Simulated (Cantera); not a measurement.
A Cantera script and what it prints.

```python
import numpy as np
import cantera as ct

gas_names = [...]  # 105 gases of nasa_gas.yaml made of C, H, N, Si
cond_names = """
    C(gr) C6H6(L) C7H8(L) C8H18(L),n-octa Si(cr) Si(L) SiC(b) Si3N4(a)
""".split()


# ... load() reads the species with a 1 bar reference pressure and builds the phases ...
atoms = {
    'Si3N4': {'Si': 3, 'N': 4},
    'C': {'C': 1},
    'H2': {'H': 2},
}
top_T = {'C(gr)': 4500, 'SiC(b)': 3050, 'Si3N4(a)': 2400}  # K; cautious upper limits of use, not melting points


# ... equilibrate(T, P, feed) seeds the gas with the atoms and calls Mixture.equilibrate('TP', solver="vcs", rtol=1e-11, max_steps=5000) ...
results = []
feed = {'Si3N4': 1, 'C': 0.063, 'H2': 0.31}  # mol
for P in [1, 5.6, 32, 180, 1000, 5600, 32000, 180000, 1000000]:
    for T in [2275, 2325, 2375, 2425, 2475, 2525, 2575, 2625, 2675, 2725, 2775, 2825, 2875, 2925]:
        mix = equilibrate(T, P, feed)
        results.append((T, P, feed, dict(zip(mix.species_names, mix.species_moles))))

for T, P, feed, n in results:
    print(f"{T:7g} {P:10.4g}  " + (" + ".join(c for c in cond_names if n.get(c, 0) > 1e-12) or "gas only"))
```

Result:

```
   2275          1  gas only
   2325          1  gas only
   2375          1  gas only
   2425          1  gas only
   2475          1  gas only
   2525          1  gas only
   2575          1  gas only
   2625          1  gas only
   2675          1  gas only
   2725          1  gas only
   2775          1  gas only
   2825          1  gas only
   2875          1  gas only
   2925          1  gas only
   2275        5.6  gas only
   2325        5.6  gas only
   2375        5.6  gas only
   2425        5.6  gas only
   2475        5.6  gas only
   2525        5.6  gas only
   2575        5.6  gas only
   2625        5.6  gas only
   2675        5.6  gas only
   2725        5.6  gas only
   2775        5.6  gas only
   2825        5.6  gas only
   2875        5.6  gas only
   2925        5.6  gas only
   2275         32  gas only
   2325         32  gas only
   2375         32  gas only
   2425         32  gas only
   2475         32  gas only
   2525         32  gas only
   2575         32  gas only
   2625         32  gas only
   2675         32  gas only
   2725         32  gas only
   2775         32  gas only
   2825         32  gas only
   2875         32  gas only
   2925         32  gas only
   2275        180  Si(L)
   2325        180  gas only
   2375        180  gas only
   2425        180  gas only
   2475        180  gas only
   2525        180  gas only
   2575        180  gas only
   2625        180  gas only
   2675        180  gas only
   2725        180  gas only
   2775        180  gas only
   2825        180  gas only
   2875        180  gas only
   2925        180  gas only
   2275       1000  Si(L) + SiC(b)
   2325       1000  Si(L) + SiC(b)
   2375       1000  Si(L)
   2425       1000  Si(L)
   2475       1000  Si(L)
   2525       1000  gas only
   2575       1000  gas only
   2625       1000  gas only
   2675       1000  gas only
   2725       1000  gas only
   2775       1000  gas only
   2825       1000  gas only
   2875       1000  gas only
   2925       1000  gas only
   2275       5600  Si(L) + SiC(b)
   2325       5600  Si(L) + SiC(b)
   2375       5600  Si(L) + SiC(b)
   2425       5600  Si(L) + SiC(b)
   2475       5600  Si(L) + SiC(b)
   2525       5600  Si(L)
   2575       5600  Si(L)
   2625       5600  Si(L)
   2675       5600  Si(L)
   2725       5600  Si(L)
   2775       5600  gas only
   2825       5600  gas only
   2875       5600  gas only
   2925       5600  gas only
   2275    3.2e+04  Si(L) + SiC(b)
   2325    3.2e+04  Si(L) + SiC(b)
   2375    3.2e+04  Si(L) + SiC(b)
   2425    3.2e+04  Si(L) + SiC(b)
   2475    3.2e+04  Si(L) + SiC(b)
   2525    3.2e+04  Si(L) + SiC(b)
   2575    3.2e+04  Si(L) + SiC(b)
   2625    3.2e+04  Si(L) + SiC(b)
   2675    3.2e+04  Si(L)
   2725    3.2e+04  Si(L)
   2775    3.2e+04  Si(L)
   2825    3.2e+04  Si(L)
   2875    3.2e+04  Si(L)
   2925    3.2e+04  Si(L)
   2275    1.8e+05  Si(L) + SiC(b)
   2325    1.8e+05  Si(L) + SiC(b)
   2375    1.8e+05  Si(L) + SiC(b)
   2425    1.8e+05  Si(L) + SiC(b)
   2475    1.8e+05  Si(L) + SiC(b)
   2525    1.8e+05  Si(L) + SiC(b)
   2575    1.8e+05  Si(L) + SiC(b)
   2625    1.8e+05  Si(L) + SiC(b)
   2675    1.8e+05  Si(L) + SiC(b)
   2725    1.8e+05  Si(L) + SiC(b)
   2775    1.8e+05  Si(L)
   2825    1.8e+05  Si(L)
   2875    1.8e+05  Si(L)
   2925    1.8e+05  Si(L)
   2275      1e+06  Si(L) + SiC(b) + Si3N4(a)
   2325      1e+06  Si(L) + SiC(b) + Si3N4(a)
   2375      1e+06  Si(L) + SiC(b)
   2425      1e+06  Si(L) + SiC(b)
   2475      1e+06  Si(L) + SiC(b)
   2525      1e+06  Si(L) + SiC(b)
   2575      1e+06  Si(L) + SiC(b)
   2625      1e+06  Si(L) + SiC(b)
   2675      1e+06  Si(L) + SiC(b)
   2725      1e+06  Si(L) + SiC(b)
   2775      1e+06  Si(L) + SiC(b)
   2825      1e+06  Si(L)
   2875      1e+06  Si(L)
   2925      1e+06  Si(L)
```

Cantera equilibrium calculation (NASA polynomials, part measured and part estimated; ideal gas, pure solids and liquids). Mutual solubility and eutectic melting of coexisting phases are not modelled.
